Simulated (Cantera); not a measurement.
A Cantera script and what it prints.

```python
import numpy as np
import cantera as ct

gas_names = """
    O2 S2
""".split()
cond_names = """
    Fe(a) FeO(s) FeS(c) Fe2O3(s) Fe3O4(s)
""".split()


# ... load() reads the species with a 1 bar reference pressure and builds the phases ...
species = {s.name: s for s in load("nasa_gas.yaml", gas_names) + load("nasa_condensed.yaml", cond_names)}
T = 1150
g = {n: (s.thermo.h(T) - T * s.thermo.s(T)) / (ct.gas_constant * T * np.log(10)) for n, s in species.items()}
valid = cond_names  # the entries whose range holds T


def stable(la, lb):
    # potentials (over RT ln 10) of the two non-metals from log10 p(O2) and log10 p(S2) in bar
    mu = {}
    mu["O"] = (g["O2"] + la) / 2
    mu["S"] = (g["S2"] + lb) / 2
    cost = {}
    for n in valid:
        c = species[n].composition
        cost[n] = (g[n] - sum(c.get(e, 0) * m for e, m in mu.items())) / c["Fe"]
    return min(cost, key=cost.get)


results = []
for lb in [0, -1.8, -3.6, -5.4, -7.2, -9, -10.8, -12.6, -14.4, -16.2, -18]:
    row = [stable(la, lb) for la in [-23, -21.8, -20.6, -19.4, -18.2, -16.9, -15.7, -14.5, -13.3, -12.1, -10.9, -9.7, -8.5, -7.3, -6.1, -4.8, -3.6, -2.4, -1.2, 0]]
    results.append(row)
    print(f"{lb:6.1f}  " + " ".join(f"{valid.index(n):x}" for n in row))
print("key: " + ", ".join(f"{i:x} {n}" for i, n in enumerate(valid)))
```

Result:

```
   0.0  2 2 2 2 2 2 2 2 2 2 4 4 4 4 3 3 3 3 3 3
  -1.8  2 2 2 2 2 2 2 2 2 4 4 4 4 4 3 3 3 3 3 3
  -3.6  2 2 2 2 2 2 2 2 4 4 4 4 4 4 3 3 3 3 3 3
  -5.4  2 2 2 2 2 2 2 1 4 4 4 4 4 4 3 3 3 3 3 3
  -7.2  2 2 2 2 2 1 1 1 4 4 4 4 4 4 3 3 3 3 3 3
  -9.0  0 0 0 0 0 1 1 1 4 4 4 4 4 4 3 3 3 3 3 3
 -10.8  0 0 0 0 0 1 1 1 4 4 4 4 4 4 3 3 3 3 3 3
 -12.6  0 0 0 0 0 1 1 1 4 4 4 4 4 4 3 3 3 3 3 3
 -14.4  0 0 0 0 0 1 1 1 4 4 4 4 4 4 3 3 3 3 3 3
 -16.2  0 0 0 0 0 1 1 1 4 4 4 4 4 4 3 3 3 3 3 3
 -18.0  0 0 0 0 0 1 1 1 4 4 4 4 4 4 3 3 3 3 3 3
key: 0 Fe(a), 1 FeO(s), 2 FeS(c), 3 Fe2O3(s), 4 Fe3O4(s)
```

Standard-state values (1 bar) from the NASA 1993 polynomials, evaluated with Cantera. FeO, FeS: taken at fixed stoichiometry. Part of the grid cannot be reached: there another gas would pass 10 bar, or a non-metal would condense.
